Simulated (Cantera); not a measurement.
Standard-state values (1 bar) from the NASA 1993 polynomials, evaluated with Cantera. Values are per mole of reaction as written; species without (g) are pure solids or liquids, kept so even where they would boil at 1 bar.

5 C₂H₄(g) + 6 TiCl₄ → 6 TiCl₂ + 2 C₃H₈(g) + 4 CHCl₃(g), with ΔH° = 848.2 kJ and ΔS° = -365.4 J/K at 300 K.

Problem. How far is the shortcut ΔG° ≈ ΔH°(300 K) − T·ΔS°(300 K) from the full temperature-dependent value at 448, 458, 468, 478, 488, 498, 508, 518, 528, 538 K?

Solution. 
| T (K) | shortcut (kJ) | full (kJ) | difference (kJ) | difference in log10 K |
|---|---|---|---|---|
| 448 | 1011.9 | 1019.4 | -7.5 | 0.87 |
| 458 | 1015.5 | 1024.0 | -8.4 | 0.96 |
| 468 | 1019.2 | 1028.6 | -9.4 | 1.05 |
| 478 | 1022.9 | 1033.3 | -10.4 | 1.14 |
| 488 | 1026.5 | 1038.0 | -11.5 | 1.23 |
| 498 | 1030.2 | 1042.8 | -12.6 | 1.32 |
| 508 | 1033.8 | 1047.6 | -13.8 | 1.41 |
| 518 | 1037.5 | 1052.4 | -14.9 | 1.51 |
| 528 | 1041.1 | 1057.3 | -16.1 | 1.60 |
| 538 | 1044.8 | 1062.2 | -17.4 | 1.69 |
The shortcut ignores the heat-capacity change of the reaction.
